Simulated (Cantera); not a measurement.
# Thermodynamics of silicon carbide growth, feed CH3SiH3 + C2H4 + H2

Feed: 1 mol CH3SiH3, 0.063 mol C2H4, a varied amount of H2, at 0.00870 bar.

Equilibrium computed with Cantera from the NASA thermochemical tables; the gas is ideal and each condensed phase is pure. Candidate condensed phases: C, C6H6, C7H8, C8H18, Si, SiC; 87 gas species. The feed counts by its element totals alone. Rates play no part.

Problem. Map the stable condensed phases over T = 1148, 1198, 1248, 1298, 1348, 1398, 1448, 1498, 1548, 1598, 1648, 1698, 1748 K and n(H2) in mol = 130, 170, 210, 270, 350, 450, 580, 750.

Solution. 
```
T in K \ n(H2) in mol
         130 170 210 270 350 450 580 750
   1748    A   A   A   A   A   A   B   B
   1698    A   A   A   A   A   A   A   A
   1648    A   A   A   A   A   A   A   A
   1598    A   A   A   A   A   A   A   A
   1548    A   A   A   A   A   A   A   A
   1498    A   A   A   A   A   A   A   A
   1448    A   A   A   A   A   A   A   A
   1398    A   A   A   A   A   A   A   A
   1348    A   A   A   A   A   A   A   A
   1298    A   A   A   A   A   A   A   A
   1248    A   A   A   A   A   A   A   A
   1198    A   A   A   A   A   A   A   A
   1148    A   A   A   A   A   A   A   B
```
A: C + SiC; B: SiC.
